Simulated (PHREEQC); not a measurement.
PHREEQC input (ion-association model, phreeqc.dat):

```
SOLUTION 1
  temp 25
  units mol/kgw
  pH 7 charge
  N(-3) 0.0075
  Si 4.6e-05
  C(4) 1.3e-06
END
```

Output (species under 1e-10 mol/kgw left out):

```
Initial solution 1.

-----------------------------Solution composition------------------------------

	Elements           Molality       Moles

	C(4)              1.300e-06   1.300e-06
	N(-3)             7.500e-03   7.500e-03
	Si                4.600e-05   4.600e-05

----------------------------Description of solution----------------------------

                                       pH  =  10.521      Charge balance
                                       pe  =   4.000
    Specific Conductance (µS/cm,  25°C)  = 95
                        Density (g/cm³)  =   0.99700
                               Volume (L)  =   1.00315
                        Activity of water  =   1.000
                 Ionic strength (mol/kgw)  =   3.854e-04
                       Mass of water (kg)  =   1.000e+00
                 Total alkalinity (eq/kg)  =   7.500e-03
                       Total CO2 (mol/kg)  =   1.300e-06
                       Temperature (°C)  =  25.00
                  Electrical balance (eq)  =  -1.849e-17
 Percent error, 100*(Cat-|An|)/(Cat+|An|)  =  -0.00
                               Iterations  =   8
                                  Total H  = 1.110358e+02
                                  Total O  = 5.550675e+01

----------------------------Distribution of species----------------------------

                                               Log       Log       Log    mole V
   Species          Molality    Activity  Molality  Activity     Gamma  cm³/mol

   OH-             3.439e-04   3.362e-04    -3.464    -3.473    -0.010     -4.12
   H2O             5.551e+01   9.999e-01     1.744    -0.000     0.000     18.07
C(4)          1.300e-06
   CO3-2           8.123e-07   7.431e-07    -6.090    -6.129    -0.039     -5.32
   HCO3-           4.876e-07   4.769e-07    -6.312    -6.322    -0.010     24.67
N(-3)         7.500e-03
   NH3             7.116e-03   7.116e-03    -2.148    -2.148     0.000     24.42
   NH4+            3.845e-04   3.758e-04    -3.415    -3.425    -0.010     17.95
Si            4.600e-05
   H3SiO4-         3.827e-05   3.742e-05    -4.417    -4.427    -0.010     27.96
   H4SiO4          7.638e-06   7.638e-06    -5.117    -5.117     0.000     52.08
   H2SiO4-2        9.245e-08   8.457e-08    -7.034    -7.073    -0.039     (0)

------------------------------Saturation indices-------------------------------

  Phase               SI** log IAP   log K(298 K,   1 atm)

  Chalcedony       -1.57     -5.12   -3.55  SiO2
  CO2(g)           -9.02    -10.49   -1.47  CO2
  H2(g)           -29.09    -32.19   -3.10  H2
  H2O(g)           -1.50     -0.00    1.50  H2O
  NH3(g)           -3.94     -2.15    1.80  NH3
  O2(g)           -25.10    -27.99   -2.89  O2
  Quartz           -1.14     -5.12   -3.98  SiO2
  SiO2(a)          -2.41     -5.12   -2.71  SiO2

**For a gas, SI = log10(fugacity). Fugacity = pressure * phi / 1 atm.
  For ideal gases, phi = 1.
```

No solid was allowed to form. Rows of some solids may be left out of the saturation table. The pe isn't typed and stays at its default of 4, so the indices of metals, sulfur and redox gases mean little. The printed conductance leaves out ions that have no diffusion coefficient in the database.
